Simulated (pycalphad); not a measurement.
Computed with pycalphad from the COST 507 light-alloy database (1999), at 1 atm. The data set is of 1999 and partly superseded. Phase fractions are per mole of atoms. Kinetics are ignored, which matters at the lower temperatures.

### Question
Give the equilibrium state of Hf-20.8B (at.%) at 800 K.

### Answer
```
T = 800.00 K, P = 101325 Pa, N = 1 mol of atoms
G = -68037 J/mol, H = -20356 J/mol, S = 59.60 J/(mol K)  (SER reference)
chemical potentials (J/mol): Hf -42507, B -165246
phase             fraction      x(Hf)       x(B)
HCP_A3              0.5840     1.0000   2.35e-05
BM                  0.4160     0.5000     0.5000
```

### Question
Give the equilibrium state of Hf-20.8B (at.%) at 2300 K.

### Answer
```
T = 2300.00 K, P = 101325 Pa, N = 1 mol of atoms
G = -189414 J/mol, H = 71626 J/mol, S = 113.50 J/(mol K)  (SER reference)
chemical potentials (J/mol): Hf -183342, B -212534
phase             fraction      x(Hf)       x(B)
LIQUID              0.9582     0.8047     0.1953
BM                  0.0418     0.5000     0.5000
```

Database names, with the compositions (at.%) that they take in these runs: BM: Hf 50 B 50. HCP_A3 is hcp.
